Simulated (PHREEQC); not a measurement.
2.7 g of hydrous ferric oxide (600 m²/g; 0.2 weak and 0.005 strong sites per Fe, Dzombak-Morel constants, diffuse double layer) in 1 kg of water with 0.001 mol/kgw of an inert sodium salt and 0.00028 mol CdCl2 and 0.00096 mol PbCl2, at 25 °C; the pH is set by adding NaOH or the inert anion's acid. O2 is buffered at 0.21 atm. The system is closed to CO2. Precipitation was switched off in this run.

Model: ion-association model, wateq4f.dat, run in PHREEQC.

| pH | Cd sorbed (%) | Pb sorbed (%) | surface charge σ (C/m²) |
|---|---|---|---|
| 4 | 0.0 | 17.3 | 0.190 |
| 4.67 | 0.0 | 34.5 | (withheld) |
| 5.33 | (withheld) | (withheld) | (withheld) |
| 6.67 | 24.2 | (withheld) | 0.023 |
| 7.33 | 82.0 | 100.0 | 0.012 |
| 8 | (withheld) | 100.0 | 0.004 |
| 8.67 | 99.9 | 100.0 | -0.001 |
| 9.33 | 100.0 | 100.0 | -0.007 |
| 10.67 | 100.0 | 100.0 | -0.035 |
| 11.33 | 100.0 | 100.0 | (withheld) |
| 12 | 100.0 | 100.0 | -0.147 |

### Question
Complete the blanks.

### Answer

- 4.67, surface charge σ (C/m²): 0.118
- 5.33, Cd sorbed (%): 0.2
- 5.33, Pb sorbed (%): 78.6
- 5.33, surface charge σ (C/m²): 0.070
- 6.67, Pb sorbed (%): 99.8
- 8, Cd sorbed (%): 98.8
- 11.33, surface charge σ (C/m²): -0.073

Along this series the solution becomes supersaturated in solids that the run did not let form, among them Pb(OH)2. Species that the database lacks are ignored.
